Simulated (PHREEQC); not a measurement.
PHREEQC input (ion-association model, wateq4f.dat):

```
SOLUTION 1
  temp 25
  units mmol/kgw
  pH 7 charge
  S(-2) 0.23
  C(4) 22
  Na 22
END
```

Output:

```
Initial solution 1.

-----------------------------Solution composition------------------------------

	Elements           Molality       Moles

	C(4)              2.200e-02   2.200e-02
	Na                2.200e-02   2.200e-02
	S(-2)             2.300e-04   2.300e-04

----------------------------Description of solution----------------------------

                                       pH  =   8.009      Charge balance
                                       pe  =   4.000
                        Activity of water  =   0.999
                 Ionic strength (mol/kgw)  =   2.192e-02
                       Mass of water (kg)  =   1.000e+00
                 Total alkalinity (eq/kg)  =   2.200e-02
                       Total CO2 (mol/kg)  =   2.200e-02
                       Temperature (°C)  =  25.00
                  Electrical balance (eq)  =   7.418e-11
 Percent error, 100*(Cat-|An|)/(Cat+|An|)  =   0.00
                               Iterations  =   6
                                  Total H  = 1.110341e+02
                                  Total O  = 5.557181e+01

----------------------------Distribution of species----------------------------

                                               Log       Log       Log    mole V
   Species          Molality    Activity  Molality  Activity     Gamma  cm³/mol

   OH-             1.186e-06   1.022e-06    -5.926    -5.990    -0.065     (0)
   H+              1.104e-08   9.785e-09    -7.957    -8.009    -0.053      0.00
   H2O             5.551e+01   9.993e-01     1.744    -0.000     0.000     18.07
C(4)          2.200e-02
   HCO3-           2.121e-02   1.848e-02    -1.673    -1.733    -0.060     (0)
   CO2             4.049e-04   4.069e-04    -3.393    -3.390     0.002     (0)
   NaHCO3          1.953e-04   1.963e-04    -3.709    -3.707     0.002     (0)
   CO3-2           1.537e-04   8.857e-05    -3.813    -4.053    -0.239     (0)
   NaCO3-          3.576e-05   3.116e-05    -4.447    -4.506    -0.060     (0)
H(0)          1.349e-27
   H2              6.745e-28   6.779e-28   -27.171   -27.169     0.002     (0)
Na            2.200e-02
   Na+             2.177e-02   1.889e-02    -1.662    -1.724    -0.062     (0)
   NaHCO3          1.953e-04   1.963e-04    -3.709    -3.707     0.002     (0)
   NaCO3-          3.576e-05   3.116e-05    -4.447    -4.506    -0.060     (0)
O(0)          1.803e-38
   O2              9.013e-39   9.058e-39   -38.045   -38.043     0.002     (0)
S(-2)         2.300e-04
   HS-             2.143e-04   1.847e-04    -3.669    -3.734    -0.065     (0)
   H2S             1.572e-05   1.580e-05    -4.803    -4.801     0.002     (0)
   S-2             3.989e-09   2.280e-09    -8.399    -8.642    -0.243     (0)

------------------------------Saturation indices-------------------------------

  Phase               SI** log IAP   log K(298 K,   1 atm)

  CO2(g)           -1.92     -3.39   -1.47  CO2
  H2(g)           -24.02    -27.17   -3.15  H2
  H2O(g)           -1.51     -0.00    1.51  H2O
  H2S(g)           -3.80     -4.80   -1.00  H2S
  Nahcolite        -2.91     -3.46   -0.55  NaHCO3
  Natron           -6.19     -7.50   -1.31  Na2CO3:10H2O
  O2(g)           -35.15    -38.04   -2.89  O2
  Sulfur           14.38     -0.64  -15.03  S
  Thermonatrite    -7.63     -7.50    0.12  Na2CO3:H2O
  Trona           -10.16    -10.96   -0.80  NaHCO3:Na2CO3:2H2O

**For a gas, SI = log10(fugacity). Fugacity = pressure * phi / 1 atm.
  For ideal gases, phi = 1.
```

Precipitation was switched off in this run. Species that the database lacks are ignored. The polysulfide entries of wateq4f.dat were taken out for this run. Rows of some solids may be left out of the saturation table. The pe isn't typed and stays at its default of 4, so the indices of metals, sulfur and redox gases mean little.
